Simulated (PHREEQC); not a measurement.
PHREEQC input (Pitzer model, pitzer.dat):

```
SOLUTION 1
  temp 17
  units mol/kgw
  pH 7 charge
  Cl 1.71
  K 0.71
  S(6) 0.43
  Mg 0.43
  Li 1
END
```

Output (species under 1e-10 mol/kgw left out):

```
Initial solution 1.

-----------------------------Solution composition------------------------------

	Elements           Molality       Moles

	Cl                1.710e+00   1.710e+00
	K                 7.100e-01   7.100e-01
	Li                1.000e+00   1.000e+00
	Mg                4.300e-01   4.300e-01
	S(6)              4.300e-01   4.300e-01

----------------------------Description of solution----------------------------

                                       pH  =   6.597      Charge balance
                                       pe  =   4.000
    Specific Conductance (µS/cm,  17°C)  = 98444
                        Density (g/cm³)  =   1.09902
                               Volume (L)  =   1.04374
                        Activity of water  =   0.926
                 Ionic strength (mol/kgw)  =   3.430e+00
                       Mass of water (kg)  =   1.000e+00
                 Total alkalinity (eq/kg)  =  -1.913e-16
                       Temperature (°C)  =  17.00
                  Electrical balance (eq)  =  -9.293e-14
 Percent error, 100*(Cat-|An|)/(Cat+|An|)  =  -0.00
                               Iterations  =   9
                         Gamma iterations  =   5
                      Osmotic coefficient  =   1.00193
                         Density of water  =   0.99877
                                  Total H  = 1.110124e+02
                                  Total O  = 5.722622e+01

----------------------------Distribution of species----------------------------

                                                    MacInnes  MacInnes
                                MacInnes       Log       Log       Log    mole V
   Species          Molality    Activity  Molality  Activity     Gamma  cm³/mol

   H+              1.927e-07   2.529e-07    -6.715    -6.597     0.118      0.00
   OH-             8.460e-08   1.963e-08    -7.073    -7.707    -0.635      0.84
   H2O             5.551e+01   9.257e-01     1.744    -0.034     0.000     18.04
Cl            1.710e+00
   Cl-             1.710e+00   9.605e-01     0.233    -0.018    -0.251     19.35
K             7.100e-01
   K+              7.100e-01   4.974e-01    -0.149    -0.303    -0.155     10.85
Li            1.000e+00
   Li+             1.000e+00   1.287e+00    -0.000     0.109     0.109      0.08
Mg            4.300e-01
   Mg+2            4.300e-01   1.618e-01    -0.367    -0.791    -0.424    -18.77
   MgOH+           5.801e-07   4.487e-07    -6.236    -6.348    -0.112     (0)
S(6)          4.300e-01
   SO4-2           4.300e-01   9.058e-03    -0.367    -2.043    -1.676     22.59
   HSO4-           4.720e-07   1.753e-07    -6.326    -6.756    -0.430     41.04

------------------------------Saturation indices-------------------------------

  Phase               SI** log IAP   log K(290 K,   1 atm)

  Arcanite         -0.66     -2.65   -1.99  K2SO4
  Bischofite       -5.72     -1.03    4.69  MgCl2:6H2O
  Brucite          -5.23    -16.21  -10.98  Mg(OH)2
  Carnallite       -5.73     -1.35    4.39  KMgCl3:6H2O
  Epsomite         -1.16     -3.07   -1.91  MgSO4:7H2O
  H2O(g)           -1.75     -0.03    1.71  H2O
  Hexahydrite      -1.49     -3.04   -1.55  MgSO4:6H2O
  Kainite          -3.06     -3.26   -0.19  KMgClSO4:3H2O
  Kieserite        -2.73     -2.87   -0.14  MgSO4:H2O
  Leonhardite      -2.08     -2.97   -0.89  MgSO4:4H2O
  Leonite          -1.64     -5.62   -3.98  K2Mg(SO4)2:4H2O
  MgCl2_2H2O      -16.13     -0.89   15.24  MgCl2:2H2O
  MgCl2_4H2O       -8.10     -0.96    7.14  MgCl2:4H2O
  Misenite        -45.50    -56.31  -10.81  K8H6(SO4)7
  Pentahydrite     -1.72     -3.00   -1.28  MgSO4:5H2O
  Schoenite        -1.36     -5.68   -4.33  K2Mg(SO4)2:6H2O
  Sylvite          -1.13     -0.32    0.81  KCl

**For a gas, SI = log10(fugacity). Fugacity = pressure * phi / 1 atm.
  For ideal gases, phi = 1.
```

This is a speciation only: nothing precipitates in the calculation. Species that the database lacks are ignored. Rows of some solids may be left out of the saturation table. The pe isn't typed and stays at its default of 4, so the indices of metals, sulfur and redox gases mean little. Solids whose constants lack an enthalpy keep their 25 °C log K in the table.
